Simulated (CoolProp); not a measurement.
The fluid at 293.15 K and 6.31 MPa is throttled through a valve to 0.309 MPa with no heat exchange. The same conditions are run with several fluids, on thermodynamics alone (safety and materials aside).

Model: reference Helmholtz-energy equation of state of each fluid (acetone: Lemmon 2006; cis-2-butene: Lemmon 2005; R1233zd(E): Akasaka 2022; water: Wagner 2002; octamethyltrisiloxane (MDM): Thol 2017), in CoolProp.

**Question.** Rank acetone, cis-2-butene, R1233zd(E), water, octamethyltrisiloxane (MDM) by temperature change (K), highest first.

**Answer.** octamethyltrisiloxane (MDM) (+2.7), acetone (+2.1), cis-2-butene (+2.0), R1233zd(E) (+1.9), water (+1.3)

```tsv
fluid	final density (kg/m³)
acetone	788
cis-2-butene	619
R1233zd(E)	1270
water	998
octamethyltrisiloxane (MDM)	818
```
